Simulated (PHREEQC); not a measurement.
PHREEQC input (ion-association model, phreeqc.dat):

```
SOLUTION 1
  temp 25
  units mol/kgw
  pH 7 charge
  C(4) 0.025
  Na 0.025
  P 0.0013
  K 0.1226
  Cl 0.12
END
```

Output (species under 1e-10 mol/kgw left out):

```
Initial solution 1.

-----------------------------Solution composition------------------------------

	Elements           Molality       Moles

	C(4)              2.500e-02   2.500e-02
	Cl                1.200e-01   1.200e-01
	K                 1.226e-01   1.226e-01
	Na                2.500e-02   2.500e-02
	P                 1.300e-03   1.300e-03

----------------------------Description of solution----------------------------

                                       pH  =   8.106      Charge balance
                                       pe  =   4.000
    Specific Conductance (µS/cm,  25°C)  = 16669
                        Density (g/cm³)  =   1.00431
                               Volume (L)  =   1.00692
                        Activity of water  =   0.995
                 Ionic strength (mol/kgw)  =   1.487e-01
                       Mass of water (kg)  =   1.000e+00
                 Total alkalinity (eq/kg)  =   2.630e-02
                       Total CO2 (mol/kg)  =   2.500e-02
                       Temperature (°C)  =  25.00
                  Electrical balance (eq)  =   7.270e-16
 Percent error, 100*(Cat-|An|)/(Cat+|An|)  =   0.00
                               Iterations  =   9
                                  Total H  = 1.110381e+02
                                  Total O  = 5.558610e+01

----------------------------Distribution of species----------------------------

                                               Log       Log       Log    mole V
   Species          Molality    Activity  Molality  Activity     Gamma  cm³/mol

   OH-             1.760e-06   1.286e-06    -5.754    -5.891    -0.136     -3.61
   H+              9.675e-09   7.829e-09    -8.014    -8.106    -0.092      0.00
   H2O             5.551e+01   9.950e-01     1.744    -0.002     0.000     18.07
C(4)          2.500e-02
   HCO3-           2.412e-02   1.843e-02    -1.618    -1.734    -0.117     25.36
   CO3-2           3.237e-04   1.104e-04    -3.490    -3.957    -0.467     -3.87
   CO2             3.151e-04   3.261e-04    -3.501    -3.487     0.015     34.43
   NaHCO3          1.891e-04   1.957e-04    -3.723    -3.708     0.015      1.80
   NaCO3-          5.107e-05   3.881e-05    -4.292    -4.411    -0.119     -0.00
   (CO2)2          1.886e-09   1.952e-09    -8.724    -8.709     0.015     68.87
Cl            1.200e-01
   Cl-             1.200e-01   8.851e-02    -0.921    -1.053    -0.132     18.40
K             1.226e-01
   K+              1.225e-01   8.998e-02    -0.912    -1.046    -0.134      9.29
   KHPO4-          8.588e-05   6.563e-05    -4.066    -4.183    -0.117     38.61
Na            2.500e-02
   Na+             2.474e-02   1.888e-02    -1.607    -1.724    -0.117     -1.01
   NaHCO3          1.891e-04   1.957e-04    -3.723    -3.708     0.015      1.80
   NaCO3-          5.107e-05   3.881e-05    -4.292    -4.411    -0.119     -0.00
   NaHPO4-         1.802e-05   1.377e-05    -4.744    -4.861    -0.117     44.18
P             1.300e-03
   HPO4-2          1.134e-03   3.741e-04    -2.945    -3.427    -0.482      8.05
   KHPO4-          8.588e-05   6.563e-05    -4.066    -4.183    -0.117     38.61
   H2PO4-          6.173e-05   4.717e-05    -4.210    -4.326    -0.117     33.71
   NaHPO4-         1.802e-05   1.377e-05    -4.744    -4.861    -0.117     44.18
   PO4-3           3.222e-07   2.154e-08    -6.492    -7.667    -1.175    -20.38

------------------------------Saturation indices-------------------------------

  Phase               SI** log IAP   log K(298 K,   1 atm)

  CO2(g)           -2.02     -3.49   -1.47  CO2
  H2(g)           -24.26    -27.36   -3.10  H2
  H2O(g)           -1.50     -0.00    1.50  H2O
  Halite           -4.35     -2.78    1.57  NaCl
  O2(g)           -34.77    -37.66   -2.89  O2
  Sylvite          -3.00     -2.10    0.90  KCl

**For a gas, SI = log10(fugacity). Fugacity = pressure * phi / 1 atm.
  For ideal gases, phi = 1.
```

Precipitation was switched off in this run. Complexes and solids missing from the database can't appear. Rows of some solids may be left out of the saturation table. The pe isn't typed and stays at its default of 4, so the indices of metals, sulfur and redox gases mean little.
